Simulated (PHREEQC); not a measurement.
PHREEQC input (ion-association model, wateq4f.dat):

```
SOLUTION 1
  temp 25
  units mol/kgw
  pH 7 charge
  F 0.07197
  N(-3) 0.00097
END
```

Output (species under 1e-10 mol/kgw left out):

```
Initial solution 1.

-----------------------------Solution composition------------------------------

	Elements           Molality       Moles

	F                 7.197e-02   7.197e-02
	N(-3)             9.700e-04   9.700e-04

----------------------------Description of solution----------------------------

                                       pH  =   2.227      Charge balance
                                       pe  =   4.000
                        Activity of water  =   0.999
                 Ionic strength (mol/kgw)  =   7.397e-03
                       Mass of water (kg)  =   1.000e+00
                 Total alkalinity (eq/kg)  =  -7.100e-02
                       Temperature (°C)  =  25.00
                  Electrical balance (eq)  =  -9.643e-12
 Percent error, 100*(Cat-|An|)/(Cat+|An|)  =  -0.00
                               Iterations  =   8
                                  Total H  = 1.110873e+02
                                  Total O  = 5.550622e+01

----------------------------Distribution of species----------------------------

                                               Log       Log       Log    mole V
   Species          Molality    Activity  Molality  Activity     Gamma  cm³/mol

   H+              6.427e-03   5.930e-03    -2.192    -2.227    -0.035      0.00
   H2O             5.551e+01   9.988e-01     1.744    -0.001     0.000     18.07
F             7.197e-02
   HF              5.021e-02   5.030e-02    -1.299    -1.298     0.001     (0)
   H2F2            6.582e-03   6.593e-03    -2.182    -2.181     0.001     (0)
   F-              6.200e-03   5.656e-03    -2.208    -2.247    -0.040     (0)
   HF2-            1.197e-03   1.092e-03    -2.922    -2.962    -0.040     (0)
N(-3)         9.700e-04
   NH4+            9.700e-04   8.862e-04    -3.013    -3.052    -0.039     (0)

------------------------------Saturation indices-------------------------------

  Phase               SI** log IAP   log K(298 K,   1 atm)

  H2(g)           -12.45    -15.60   -3.15  H2
  H2O(g)           -1.51     -0.00    1.51  H2O
  NH3(g)          -11.84    -10.07    1.77  NH3
  O2(g)           -58.28    -61.17   -2.89  O2

**For a gas, SI = log10(fugacity). Fugacity = pressure * phi / 1 atm.
  For ideal gases, phi = 1.
```

No solid was allowed to form. wateq4f.dat counts part of the HF as a dimer, H2F2, which phreeqc.dat doesn't know; its constant is uncertain. Rows of some solids may be left out of the saturation table. The pe isn't typed and stays at its default of 4, so the indices of metals, sulfur and redox gases mean little.
